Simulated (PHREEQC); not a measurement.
Part of a PHREEQC output (ion-association model, phreeqc.dat) (species under 1e-09 mol/kgw left out):

```
Initial solution 1.

-----------------------------Solution composition------------------------------

	Elements           Molality       Moles

	Cl                1.290e-01   1.290e-01
	Fe(2)             2.800e-02   2.800e-02
	Na                7.200e-03   7.200e-03
	S(-2)             3.600e-03   3.600e-03

----------------------------Description of solution----------------------------

                                       pH  =   1.273      Charge balance
                                       pe  =   4.000
    Specific Conductance (µS/cm,  10°C)  = 19545
                        Density (g/cm³)  =   1.00441
                               Volume (L)  =   1.00208
                        Activity of water  =   0.996
                 Ionic strength (mol/kgw)  =   1.537e-01
                       Mass of water (kg)  =   1.000e+00
                 Total alkalinity (eq/kg)  =  -6.580e-02
                       Temperature (°C)  =  10.00
                  Electrical balance (eq)  =  -1.097e-17
 Percent error, 100*(Cat-|An|)/(Cat+|An|)  =  -0.00
                               Iterations  =  10
                                  Total H  = 1.110854e+02
                                  Total O  = 5.550622e+01

----------------------------Distribution of species----------------------------

                                               Log       Log       Log    mole V
   Species          Molality    Activity  Molality  Activity     Gamma  cm³/mol

   H+              6.580e-02   5.339e-02    -1.182    -1.273    -0.091      0.00
   H2O             5.551e+01   9.961e-01     1.744    -0.002     0.000     18.02
Cl            1.290e-01
   Cl-             1.274e-01   9.427e-02    -0.895    -1.026    -0.131     17.67
   FeCl+           1.625e-03   1.241e-03    -2.789    -2.906    -0.117     (0)
Fe(2)         2.800e-02
   Fe+2            2.637e-02   9.536e-03    -1.579    -2.021    -0.442    -22.59
   FeCl+           1.625e-03   1.241e-03    -2.789    -2.906    -0.117     (0)
Na            7.200e-03
   Na+             7.200e-03   5.516e-03    -2.143    -2.258    -0.116     -1.95
S(-2)         3.600e-03
   H2S             3.600e-03   3.730e-03    -2.444    -2.428     0.015     37.09
   HS-             6.496e-09   4.762e-09    -8.187    -8.322    -0.135     19.90

------------------------------Saturation indices-------------------------------

  Phase               SI** log IAP   log K(283 K,   1 atm)

  FeS(ppt)         -5.16     -9.07   -3.92  FeS
  H2(g)           -10.57    -13.63   -3.05  H2
  H2O(g)           -1.91     -0.00    1.91  H2O
  H2S(g)           -1.56     -9.59   -8.03  H2S
  Halite           -4.84     -3.28    1.56  NaCl
  Mackinawite      -4.42     -9.07   -4.65  FeS
  O2(g)           -67.46    -70.23   -2.77  O2
  Pyrite           10.80     -8.12  -18.92  FeS2
  Sulfur            2.87      8.12    5.25  S

**For a gas, SI = log10(fugacity). Fugacity = pressure * phi / 1 atm.
  For ideal gases, phi = 1.
```

Task: What share of the Fe does its main species hold, and what mean charge does dissolved Fe carry?

Result: Fe+2 holds 94 % of the Fe; over all its species the charge per Fe is 1.94.

This is a speciation only: nothing precipitates in the calculation. Complexes and solids missing from the database can't appear. At this temperature some constants are extrapolated from 25 °C, and those without enthalpy data are left unchanged. Rows of some solids may be left out of the saturation table. The pe isn't typed and stays at its default of 4, so the indices of metals, sulfur and redox gases mean little. Solids whose constants lack an enthalpy keep their 25 °C log K in the table.
